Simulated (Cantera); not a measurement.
A Cantera script and what it prints.

```python
import numpy as np
import cantera as ct

gas_names = """
    NO N2O
""".split()
cond_names = """
    Hg(cr) Hg(L) HgO(s)
""".split()


# ... load() reads the species with a 1 bar reference pressure and builds the phases ...
species = {s.name: s for s in load("nasa_gas.yaml", gas_names) + load("nasa_condensed.yaml", cond_names)}
# Each term lists the table entries of one substance; the one whose range holds T is used.
reactions = {
    '2 NO(g) + Hg = N2O(g) + HgO':
        [(-2, ['NO']), (-1, ['Hg(cr)', 'Hg(L)']), (1, ['N2O']), (1, ['HgO(s)'])],
}


def pick(names, T):
    return next(species[n] for n in names if species[n].thermo.min_temp <= T <= species[n].thermo.max_temp)


results = []
for label, terms in reactions.items():
    print(label)
    print("     T/K   dH/kJ  dS/(J/K)   dG/kJ   log10 K")
    for T in [423, 473, 523, 573, 623, 673, 723, 773]:
        used = [(nu, pick(names, T)) for nu, names in terms]
        dH = sum(nu * s.thermo.h(T) for nu, s in used) / 1e6
        dS = sum(nu * s.thermo.s(T) for nu, s in used) / 1e3
        dG = dH - T * dS / 1e3
        logK = -dG * 1e6 / (ct.gas_constant * T * np.log(10))
        results.append((label, T, dH, dS, dG, logK, [s.name for _, s in used]))
        print(f"{T:8g} {dH:8.1f} {dS:8.1f} {dG:8.1f} {logK:8.2f}")
```

Result:

```
2 NO(g) + Hg = N2O(g) + HgO
     T/K   dH/kJ  dS/(J/K)   dG/kJ   log10 K
     423   -191.7   -207.2   -104.0    12.85
     473   -191.3   -206.4    -93.7    10.35
     523   -190.9   -205.5    -83.4     8.33
     573   -190.3   -204.5    -73.1     6.67
     623   -189.7   -203.4    -62.9     5.28
     673   -188.9   -202.3    -52.8     4.10
     723   -188.2   -201.2    -42.7     3.09
     773   -187.4   -200.1    -32.7     2.21
```

Standard-state values (1 bar) from the NASA 1993 polynomials, evaluated with Cantera. Condensed species are held in their standard states even where they would react or evaporate.
